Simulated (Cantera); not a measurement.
An adiabatic, constant-volume homogeneous reactor starts with C₂H₄ : O₂ : N₂ = 1 : 1.25 : 5 (molar parts), at 1800 K and 101000 Pa. Integrator tolerance rtol = 1e-08.

Detailed kinetics in Cantera: GRI-Mech 3.0 (53 species, 325 reactions). GRI-Mech 3.0 was tuned for natural gas; its chemistry of ethylene as a main component is partial and can be far from experiment. Above 3000 K some thermodynamic fits are extrapolated.

Q: What does this change do: constant pressure in place of constant volume?

A: 
```json
[
 {"quantity": "time of steepest temperature rise", "before": "10.9 µs", "after": "12.1 µs"},
 {"quantity": "temperature at 0.500 s", "before": "3017 K", "after": "2775 K"},
 {"quantity": "equilibrium temperature", "before": "3017 K", "after": "2775 K"},
 {"quantity": "x(C₂H₄) at 0.500 s", "before": "<1e-12 (gas-phase equilibrium <1e-12)", "after": "<1e-12 (gas-phase equilibrium <1e-12)"},
 {"quantity": "x(O₂) at 0.500 s", "before": "7.68e-5 (gas-phase equilibrium 7.68e-5)", "after": "2.91e-5 (gas-phase equilibrium 2.91e-5)"},
 {"quantity": "x(CH₃) at 0.500 s", "before": "2.27e-10 (gas-phase equilibrium 2.46e-10)", "after": "7.63e-11 (gas-phase equilibrium 8.28e-11)"},
 {"quantity": "x(OH) at 0.500 s", "before": "0.00402 (gas-phase equilibrium 0.00402)", "after": "0.00224 (gas-phase equilibrium 0.00224)"},
 {"quantity": "x(CO) at 0.500 s", "before": "0.209 (gas-phase equilibrium 0.209)", "after": "0.210 (gas-phase equilibrium 0.210)"}
]
```

Q: What does this change do: O2 1.25 to 1.8 parts?

A: 
| quantity | before | after |
|---|---|---|
| time of steepest temperature rise | 10.9 µs | 9.27 µs |
| temperature at 0.500 s | 3017 K | 3237 K |
| equilibrium temperature | 3017 K | 3237 K |
| x(C₂H₄) at 0.500 s | <1e-12 (gas-phase equilibrium <1e-12) | <1e-12 (gas-phase equilibrium <1e-12) |
| x(O₂) at 0.500 s | 7.68e-5 (gas-phase equilibrium 7.68e-5) | 0.00483 (gas-phase equilibrium 0.00483) |
| x(CH₃) at 0.500 s | 2.27e-10 (gas-phase equilibrium 2.46e-10) | 1.76e-11 (gas-phase equilibrium 2.14e-11) |
| x(OH) at 0.500 s | 0.00402 (gas-phase equilibrium 0.00402) | 0.0254 (gas-phase equilibrium 0.0254) |
| x(CO) at 0.500 s | 0.209 (gas-phase equilibrium 0.209) | 0.183 (gas-phase equilibrium 0.183) |
